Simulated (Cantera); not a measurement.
A Cantera script and what it prints.

```python
import numpy as np
import cantera as ct

gas_names = """
    TiCL4 CL TiCL3
""".split()
cond_names = """
    Ti(a) Ti(b) Ti(L) TiCL2(s) TiCL3(s) TiCL4(L)
""".split()


# ... load() reads the species with a 1 bar reference pressure and builds the phases ...
species = {s.name: s for s in load("nasa_gas.yaml", gas_names) + load("nasa_condensed.yaml", cond_names)}
# Each term lists the table entries of one substance; the one whose range holds T is used.
reactions = {
    'Ti + TiCl4(g) = 2 TiCl2':
        [(-1, ['Ti(a)', 'Ti(b)', 'Ti(L)']), (-1, ['TiCL4']), (2, ['TiCL2(s)'])],
    'TiCl3 = TiCl2 + Cl(g)':
        [(-1, ['TiCL3(s)']), (1, ['TiCL2(s)']), (1, ['CL'])],
    '4 TiCl3(g) = 3 TiCl4 + Ti':
        [(-4, ['TiCL3']), (3, ['TiCL4(L)']), (1, ['Ti(a)', 'Ti(b)', 'Ti(L)'])],
}


def pick(names, T):
    return next(species[n] for n in names if species[n].thermo.min_temp <= T <= species[n].thermo.max_temp)


results = []
for label, terms in reactions.items():
    print(label)
    print("     T/K   dH/kJ  dS/(J/K)   dG/kJ   log10 K")
    for T in [350, 375, 400, 425, 450, 475, 500, 525, 550]:
        used = [(nu, pick(names, T)) for nu, names in terms]
        dH = sum(nu * s.thermo.h(T) for nu, s in used) / 1e6
        dS = sum(nu * s.thermo.s(T) for nu, s in used) / 1e3
        dG = dH - T * dS / 1e3
        logK = -dG * 1e6 / (ct.gas_constant * T * np.log(10))
        results.append((label, T, dH, dS, dG, logK, [s.name for _, s in used]))
        print(f"{T:8g} {dH:8.1f} {dS:8.1f} {dG:8.1f} {logK:8.2f}")
```

Result:

```
Ti + TiCl4(g) = 2 TiCl2
     T/K   dH/kJ  dS/(J/K)   dG/kJ   log10 K
     350   -266.8   -207.9   -194.0    28.96
     375   -266.3   -206.6   -188.9    26.31
     400   -265.8   -205.3   -183.7    23.99
     425   -265.3   -204.1   -178.6    21.95
     450   -264.8   -202.9   -173.5    20.14
     475   -264.3   -201.7   -168.4    18.52
     500   -263.7   -200.6   -163.4    17.07
     525   -263.2   -199.5   -158.4    15.76
     550   -262.6   -198.5   -153.4    14.57
TiCl3 = TiCl2 + Cl(g)
     T/K   dH/kJ  dS/(J/K)   dG/kJ   log10 K
     350    327.3    112.0    288.1   -43.00
     375    327.2    111.7    285.3   -39.74
     400    327.1    111.5    282.5   -36.89
     425    327.1    111.3    279.8   -34.38
     450    327.0    111.2    277.0   -32.15
     475    327.0    111.1    274.2   -30.15
     500    326.9    111.0    271.4   -28.35
     525    326.9    110.9    268.6   -26.73
     550    326.9    110.9    265.9   -25.25
4 TiCl3(g) = 3 TiCl4 + Ti
     T/K   dH/kJ  dS/(J/K)   dG/kJ   log10 K
     350   -246.7   -453.2    -88.1    13.15
     375   -242.8   -442.4    -76.9    10.71
     400   -239.0   -432.5    -66.0     8.62
     425   -235.3   -423.5    -55.3     6.79
     450   -231.6   -415.1    -44.8     5.20
     475   -228.0   -407.3    -34.5     3.80
     500   -224.4   -400.0    -24.4     2.55
     525   -220.9   -393.1    -14.5     1.44
     550   -217.4   -386.6     -4.8     0.45
```

Standard-state values (1 bar) from the NASA 1993 polynomials, evaluated with Cantera. Condensed species are held in their standard states even where they would react or evaporate.
